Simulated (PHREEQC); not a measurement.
PHREEQC input (ion-association model, wateq4f.dat):

```
SOLUTION 1
  temp 75
  units mol/kgw
  pH 7 charge
  N(5) 0.032
  Cu(2) 0.016
  S(6) 8.4e-05
END
```

Output (species under 1e-12 mol/kgw left out):

```
Initial solution 1.

-----------------------------Solution composition------------------------------

	Elements           Molality       Moles

	Cu(2)             1.600e-02   1.600e-02
	N(5)              3.200e-02   3.200e-02
	S(6)              8.400e-05   8.400e-05

----------------------------Description of solution----------------------------

                                       pH  =   3.784      Charge balance
                                       pe  =   4.000
                        Activity of water  =   0.999
                 Ionic strength (mol/kgw)  =   4.808e-02
                       Mass of water (kg)  =   1.000e+00
                 Total alkalinity (eq/kg)  =  -1.680e-04
                       Temperature (°C)  =  75.00
                  Electrical balance (eq)  =   1.911e-16
 Percent error, 100*(Cat-|An|)/(Cat+|An|)  =   0.00
                               Iterations  =   7
                                  Total H  = 1.110127e+02
                                  Total O  = 5.560258e+01

----------------------------Distribution of species----------------------------

                                               Log       Log       Log    mole V
   Species          Molality    Activity  Molality  Activity     Gamma  cm³/mol

   H+              1.952e-04   1.645e-04    -3.709    -3.784    -0.074      0.00
   OH-             1.486e-09   1.185e-09    -8.828    -8.926    -0.098     (0)
   H2O             5.551e+01   9.992e-01     1.744    -0.000     0.000     18.48
Cu(2)         1.600e-02
   Cu+2            1.593e-02   7.233e-03    -1.798    -2.141    -0.343     (0)
   CuSO4           3.798e-05   3.840e-05    -4.421    -4.416     0.005     (0)
   Cu2(OH)2+2      1.401e-05   5.928e-06    -4.854    -5.227    -0.374     (0)
   CuOH+           5.474e-07   4.393e-07    -6.262    -6.357    -0.096     (0)
   Cu(OH)2         5.513e-09   5.575e-09    -8.259    -8.254     0.005     (0)
N(5)          3.200e-02
   NO3-            3.200e-02   2.534e-02    -1.495    -1.596    -0.101     (0)
S(6)          8.400e-05
   SO4-2           4.466e-05   1.934e-05    -4.350    -4.713    -0.363     (0)
   CuSO4           3.798e-05   3.840e-05    -4.421    -4.416     0.005     (0)
   HSO4-           1.362e-06   1.100e-06    -5.866    -5.959    -0.093     (0)

------------------------------Saturation indices-------------------------------

  Phase               SI** log IAP   log K(348 K,   1 atm)

  Antlerite        -4.29      4.00    8.29  Cu3(OH)4SO4
  Brochantite      -5.92      9.42   15.34  Cu4(OH)6SO4
  Chalcanthite     -4.37     -6.86   -2.49  CuSO4:5H2O
  Cu(OH)2          -1.61      5.43    7.03  Cu(OH)2
  Cu2(OH)3NO3      -1.94      5.47    7.41  Cu2(OH)3NO3
  CuOCuSO4         -9.21     -1.43    7.79  CuO:CuSO4
  CuSO4            -7.95     -6.85    1.10  CuSO4
  H2(g)           -15.57    -18.90   -3.34  H2
  H2O(g)           -0.40     -0.00    0.40  H2O
  Langite          -3.20      9.42   12.62  Cu4(OH)6SO4:H2O
  O2(g)           -37.66    -40.76   -3.10  O2
  Tenorite         -0.59      5.43    6.02  CuO

**For a gas, SI = log10(fugacity). Fugacity = pressure * phi / 1 atm.
  For ideal gases, phi = 1.
```

Precipitation was switched off in this run. Constants without temperature data keep their 25 °C values here. Rows of some solids may be left out of the saturation table. The pe isn't typed and stays at its default of 4, so the indices of metals, sulfur and redox gases mean little. Solids whose constants lack an enthalpy keep their 25 °C log K in the table.
